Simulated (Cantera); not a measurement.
Standard-state values (1 bar) from the NASA 1993 polynomials, evaluated with Cantera. Values are per mole of reaction as written; species without (g) are pure solids or liquids, kept so even where they would boil at 1 bar.

2 S + Ni₃S₂ → Ni₃S₄, with ΔH° = -84.8 kJ and ΔS° = -11.5 J/K at 300 K.

Task: How far is the shortcut ΔG° ≈ ΔH°(300 K) − T·ΔS°(300 K) from the full temperature-dependent value at 373, 398, 423, 448, 473, 498, 523, 548, 573, 598 K?

Result: 
| T (K) | shortcut (kJ) | full (kJ) | difference (kJ) | difference in log10 K | condensed phases |
|---|---|---|---|---|---|
| 373 | -80.5 | -80.5 | 0.0 | 0.00 | S(s), Ni₃S₂(s), Ni₃S₄(s) |
| 398 | -80.2 | -80.1 | -0.1 | 0.02 | S(l), Ni₃S₂(s), Ni₃S₄(s) |
| 423 | -79.9 | -79.5 | -0.4 | 0.05 | S(l), Ni₃S₂(s), Ni₃S₄(s) |
| 448 | -79.6 | -78.9 | -0.7 | 0.09 | S(l), Ni₃S₂(s), Ni₃S₄(s) |
| 473 | -79.3 | -78.3 | -1.1 | 0.12 | S(l), Ni₃S₂(s), Ni₃S₄(s) |
| 498 | -79.1 | -77.6 | -1.5 | 0.15 | S(l), Ni₃S₂(s), Ni₃S₄(s) |
| 523 | -78.8 | -76.9 | -1.9 | 0.19 | S(l), Ni₃S₂(s), Ni₃S₄(s) |
| 548 | -78.5 | -76.2 | -2.3 | 0.22 | S(l), Ni₃S₂(s), Ni₃S₄(s) |
| 573 | -78.2 | -75.4 | -2.8 | 0.25 | S(l), Ni₃S₂(s), Ni₃S₄(s) |
| 598 | -77.9 | -74.7 | -3.2 | 0.28 | S(l), Ni₃S₂(s), Ni₃S₄(s) |
The shortcut ignores heat capacities and the phase changes listed.
